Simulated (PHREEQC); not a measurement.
PHREEQC input (Pitzer model, pitzer.dat):

```
SOLUTION 1
  temp 25
  units mol/kgw
  pH 7 charge
  Na 2.2801
  C(4) 0.0801
END
```

Output:

```
Initial solution 1.

-----------------------------Solution composition------------------------------

	Elements           Molality       Moles

	C(4)              8.010e-02   8.010e-02
	Na                2.280e+00   2.280e+00

----------------------------Description of solution----------------------------

                                       pH  =  14.244      Charge balance
                                       pe  =   4.000
    Specific Conductance (µS/cm,  25°C)  = 271002
                        Density (g/cm³)  =   1.08936
                               Volume (L)  =   1.00360
                        Activity of water  =   0.921
                 Ionic strength (mol/kgw)  =   2.360e+00
                       Mass of water (kg)  =   1.000e+00
                 Total alkalinity (eq/kg)  =   2.280e+00
                       Total CO2 (mol/kg)  =   8.010e-02
                       Temperature (°C)  =  25.00
                  Electrical balance (eq)  =   6.269e-12
 Percent error, 100*(Cat-|An|)/(Cat+|An|)  =   0.00
                               Iterations  =  20
                         Gamma iterations  =   4
                      Osmotic coefficient  =   1.02056
                         Density of water  =   0.99704
                                  Total H  = 1.131323e+02
                                  Total O  = 5.786642e+01

----------------------------Distribution of species----------------------------

                                                    MacInnes  MacInnes
                                MacInnes       Log       Log       Log    mole V
   Species          Molality    Activity  Molality  Activity     Gamma  cm³/mol

   OH-             2.120e+00   1.636e+00     0.326     0.214    -0.112     -0.12
   H+              1.372e-14   5.696e-15   -13.863   -14.244    -0.382      0.00
   H2O             5.551e+01   9.209e-01     1.744    -0.036     0.000     18.07
C(4)          8.010e-02
   CO3-2           8.010e-02   6.882e-03    -1.096    -2.162    -1.066      3.25
   HCO3-           1.821e-06   8.562e-07    -5.740    -6.067    -0.328     30.07
   CO2             7.890e-15   1.162e-14   -14.103   -13.935     0.168     34.43
Na            2.280e+00
   Na+             2.280e+00   1.484e+00     0.358     0.172    -0.186      0.27

------------------------------Saturation indices-------------------------------

  Phase               SI** log IAP   log K(298 K,   1 atm)

  CO2(g)          -12.47    -13.93   -1.47  CO2
  H2O(g)           -1.54     -0.04    1.50  H2O
  Nahcolite        -5.49    -16.24  -10.74  NaHCO3
  Natron           -1.35     -2.18   -0.82  Na2CO3:10H2O
  Trona            -6.74    -18.13  -11.38  Na3H(CO3)2:2H2O

**For a gas, SI = log10(fugacity). Fugacity = pressure * phi / 1 atm.
  For ideal gases, phi = 1.
```

Precipitation was switched off in this run. Species that the database lacks are ignored. In brines, pH and single-ion activities rest on the MacInnes convention. Rows of some solids may be left out of the saturation table. The pe isn't typed and stays at its default of 4, so the indices of metals, sulfur and redox gases mean little.
